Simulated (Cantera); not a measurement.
# Thermodynamics of carbothermic reduction, feed PbO + CH4 + CO + N2

A closed system holds: 1 mol PbO, 0.43 mol CH4, 0.015 mol CO, 0.031 mol N2, equilibrated at 1200 Torr.

Equilibrium computed with Cantera from the NASA thermochemical tables; the gas is ideal and each condensed phase is pure. Candidate condensed phases: C, C6H6, C7H8, C8H18, H2O, Pb, PbO, PbO2, Pb3O4; 139 gas species. Gases not in the tables: (PbO)n polymers. Equilibrium is a limit: real reactors are often held back by kinetics, nucleation or transport.

```json
[
 {"T (K)": "1300", "x Pb": "0.00164", "x H2": "0.332", "x H2O": "0.311", "x CO": "0.217", "x CO2": "0.115", "x N2": "0.0232", "n Pb(l)": "0.998"},
 {"T (K)": "1450", "x Pb": "0.00931", "x H2": "0.315", "x H2O": "0.323", "x CO": "0.230", "x CO2": "0.0995", "x N2": "0.0230", "n Pb(l)": "0.987"},
 {"T (K)": "1600", "x Pb": "0.0379", "x H2": "0.295", "x H2O": "0.325", "x CO": "0.235", "x CO2": "0.0859", "x N2": "0.0223", "n Pb(l)": "0.947"},
 {"T (K)": "1750", "x Pb": "0.120", "x H2": "0.262", "x H2O": "0.304", "x CO": "0.222", "x CO2": "0.0710", "x N2": "0.0204", "n Pb(l)": "0.816"},
 {"T (K)": "1900", "x Pb": "0.317", "x H2": "0.199", "x H2O": "0.239", "x CO": "0.176", "x CO2": "0.0503", "x N2": "0.0158", "n Pb(l)": "0.371"},
 {"T (K)": "2050", "x Pb": "0.423", "x H2": "0.166", "x H2O": "0.202", "x CO": "0.152", "x CO2": "0.0389", "x N2": "0.0133", "n Pb(l)": "0"},
 {"T (K)": "2200", "x Pb": "0.421", "x H2": "0.164", "x H2O": "0.203", "x CO": "0.154", "x CO2": "0.0361", "x N2": "0.0133", "n Pb(l)": "0"},
 {"T (K)": "2350", "x Pb": "0.419", "x H2": "0.163", "x H2O": "0.202", "x CO": "0.157", "x CO2": "0.0337", "x N2": "0.0132", "n Pb(l)": "0"},
 {"T (K)": "2500", "x Pb": "0.415", "x H2": "0.162", "x H2O": "0.199", "x CO": "0.158", "x CO2": "0.0314", "x N2": "0.0132", "n Pb(l)": "0"}
]
```
x: gas mole fraction; n: condensed amount in mol.

From 1300 K to 1900 K the condensed part is Pb(l). From 2050 K to 2500 K nothing is condensed.
